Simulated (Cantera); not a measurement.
## Equilibrium for halide evaporation, hydrolysis and transport: SrF2 + N2 + O2

A closed system holds: 1 mol SrF2, 0.25 mol N2, 0.9 mol O2, held at 0.0100 bar.

These are equilibrium values from Cantera (NASA tables, ideal gas, pure condensed phases), not measurements of a reactor. Candidate condensed phases: Sr, SrF2, SrO; 21 gas species. Equilibrium is a limit: real reactors are often held back by kinetics, nucleation or transport.

From 1050 K to 1750 K the condensed part is SrF2(s). From 1850 K to 1950 K the condensed part is SrF2(l). From 2050 K to 2150 K nothing is condensed.

| T (K) | x O2 | x SrF2 | x N2 | x O | x NO | x F | n SrF2(s) | n SrF2(l) |
|---|---|---|---|---|---|---|---|---|
| 1050 | 0.783 | 8.19e-11 | 0.217 | 5.92e-9 | 5.35e-5 | <1e-12 | 1.00 | 0 |
| 1150 | 0.783 | 6.12e-9 | 0.217 | 7.35e-8 | 0.000133 | 4.18e-12 | 1.00 | 0 |
| 1250 | 0.782 | 2.22e-7 | 0.217 | 6.12e-7 | 0.000286 | 1.63e-10 | 1.00 | 0 |
| 1350 | 0.782 | 4.57e-6 | 0.217 | 3.73e-6 | 0.000549 | 1.79e-9 | 1.000 | 0 |
| 1450 | 0.782 | 5.95e-5 | 0.217 | 1.78e-5 | 0.000962 | 1.94e-8 | 1.000 | 0 |
| 1550 | 0.781 | 0.000533 | 0.216 | 6.92e-5 | 0.00157 | 1.53e-7 | 0.999 | 0 |
| 1650 | 0.778 | 0.00352 | 0.215 | 0.000228 | 0.00240 | 9.23e-7 | 0.996 | 0 |
| 1750 | 0.766 | 0.0182 | 0.212 | 0.000655 | 0.00345 | 5.78e-6 | 0.979 | 0 |
| 1850 | 0.725 | 0.0689 | 0.200 | 0.00164 | 0.00459 | 3.14e-5 | 0 | 0.915 |
| 1950 | 0.601 | 0.225 | 0.165 | 0.00350 | 0.00515 | 0.000142 | 0 | 0.665 |
| 2050 | 0.412 | 0.463 | 0.114 | 0.00624 | 0.00465 | 0.000468 | 0 | 0 |
| 2150 | 0.406 | 0.461 | 0.112 | 0.0125 | 0.00591 | 0.000995 | 0 | 0 |
x: gas mole fraction; n: condensed amount in mol.
